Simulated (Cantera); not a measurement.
Charge: 1 mol CHF₃, 0.61 mol H₂, at 2252 °C and 0.100 bar.

Cantera equilibrium calculation (NASA polynomials, part measured and part estimated; ideal gas, pure solids and liquids). Candidate condensed phases: C, C₆H₆, C₇H₈, C₈H₁₈; 95 gas species. Gases not in the tables: C₂F₆ and larger saturated fluorocarbons. Kinetics and transport are ignored.

Base state: HF 0.815, F 0.0923, CF₂ 0.0814, CF₄ 0.00574, CF 0.00325, CF₃ 0.00177, H 0.000155 (mole fractions); condensed: C(graphite).

**Question.** What changes in the equilibrium state with this change: CHF₃ replaced by CH₂F₂?

**Answer.** 
```csv
species,before,after
HF,0.815,0.750
H₂,3.05e-6,0.206
H,0.000155,0.0403
F,0.0923,0.000326
CF₂,0.0814,1.02e-6
CF₄,0.00574,<1e-9
CF₃,0.00177,<1e-9
C₂H₂ (acetylene),3.66e-8,0.00248
"C(graphite), mol",0.749,0.986
```
